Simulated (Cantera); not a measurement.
Predominance diagram of Fe at 600 K against the partial pressures of O2 and Cl2 (log10, bar). Cantera with NASA thermochemical tables; ideal gases at 1 bar, condensed phases pure. Candidates: Fe(α), FeCl2(s), FeCl3(l), FeO(s), Fe2O3(s), Fe3O4(s). Only these pure phases compete in this equilibrium. FeO: taken at fixed stoichiometry. Not in the tables: FeOCl.

Which phase is stable at these pairs, and which metal-bearing vapour leads over it? (-41.6, -40); (-15.1, -33.7); (0, -2.2); (-3.8, -2.2); (-22.7, -14.8); (-37.9, -2.2); (-41.6, -36.8)


| log p(O2) | log p(Cl2) | phase | chief vapour | log p (bar) |
|---|---|---|---|---|
| -41.6 | -40 | Fe(α) | FeCl2 | -25.2 |
| -15.1 | -33.7 | Fe2O3(s) | FeCl2 | -36.4 |
| 0 | -2.2 | Fe2O3(s) | FeCl3 | -11.0 |
| -3.8 | -2.2 | Fe2O3(s) | FeCl3 | -8.2 |
| -22.7 | -14.8 | Fe2O3(s) | FeCl2 | -11.8 |
| -37.9 | -2.2 | FeCl2(s) | Fe2Cl6 | -0.8 |
| -41.6 | -36.8 | Fe(α) | FeCl2 | -22.0 |
